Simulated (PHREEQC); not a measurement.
PHREEQC input (ion-association model, phreeqc.dat):

```
SOLUTION 1
  temp 35
  units mol/kgw
  pH 7 charge
  P 0.061
  Na 0.061
  K 0.000552
  Cl 4.2e-05
END
```

Output (species under 1e-12 mol/kgw left out):

```
Initial solution 1.

-----------------------------Solution composition------------------------------

	Elements           Molality       Moles

	Cl                4.200e-05   4.200e-05
	K                 5.520e-04   5.520e-04
	Na                6.100e-02   6.100e-02
	P                 6.100e-02   6.100e-02

----------------------------Description of solution----------------------------

                                       pH  =   4.901      Charge balance
                                       pe  =   4.000
    Specific Conductance (µS/cm,  35°C)  = 5372
                        Density (g/cm³)  =   0.99936
                               Volume (L)  =   1.00798
                        Activity of water  =   0.998
                 Ionic strength (mol/kgw)  =   6.213e-02
                       Mass of water (kg)  =   1.000e+00
                 Total alkalinity (eq/kg)  =   5.100e-04
                       Temperature (°C)  =  35.00
                  Electrical balance (eq)  =  -1.517e-13
 Percent error, 100*(Cat-|An|)/(Cat+|An|)  =  -0.00
                               Iterations  =  11
                                  Total H  = 1.111339e+02
                                  Total O  = 5.575022e+01

----------------------------Distribution of species----------------------------

                                               Log       Log       Log    mole V
   Species          Molality    Activity  Molality  Activity     Gamma  cm³/mol

   H+              1.492e-05   1.257e-05    -4.826    -4.901    -0.074      0.00
   OH-             2.092e-09   1.660e-09    -8.680    -8.780    -0.100     -3.55
   H2O             5.551e+01   9.979e-01     1.744    -0.001     0.000     18.12
Cl            4.200e-05
   Cl-             4.200e-05   3.347e-05    -4.377    -4.475    -0.099     18.48
K             5.520e-04
   K+              5.517e-04   4.387e-04    -3.258    -3.358    -0.100      9.48
   KHPO4-          2.688e-07   2.187e-07    -6.571    -6.660    -0.090     37.77
Na            6.100e-02
   Na+             6.097e-02   4.935e-02    -1.215    -1.307    -0.092     -0.73
   NaHPO4-         3.024e-05   2.460e-05    -4.519    -4.609    -0.090     38.36
P             6.100e-02
   H2PO4-          6.027e-02   4.904e-02    -1.220    -1.309    -0.090     33.26
   HPO4-2          5.948e-04   2.556e-04    -3.226    -3.592    -0.367      7.21
   H3PO4           1.004e-04   1.019e-04    -3.998    -3.992     0.006     47.88
   NaHPO4-         3.024e-05   2.460e-05    -4.519    -4.609    -0.090     38.36
   KHPO4-          2.688e-07   2.187e-07    -6.571    -6.660    -0.090     37.77
   PO4-3           8.365e-11   1.112e-11   -10.078   -10.954    -0.876    -22.27

------------------------------Saturation indices-------------------------------

  Phase               SI** log IAP   log K(308 K,   1 atm)

  H2(g)           -17.87    -20.99   -3.12  H2
  H2O(g)           -1.26     -0.00    1.26  H2O
  Halite           -7.36     -5.78    1.58  NaCl
  O2(g)           -44.32    -47.27   -2.96  O2
  Sylvite          -8.78     -7.83    0.95  KCl

**For a gas, SI = log10(fugacity). Fugacity = pressure * phi / 1 atm.
  For ideal gases, phi = 1.
```

No solid was allowed to form. Complexes and solids missing from the database can't appear. Rows of some solids may be left out of the saturation table. The pe isn't typed and stays at its default of 4, so the indices of metals, sulfur and redox gases mean little. Solids whose constants lack an enthalpy keep their 25 °C log K in the table.
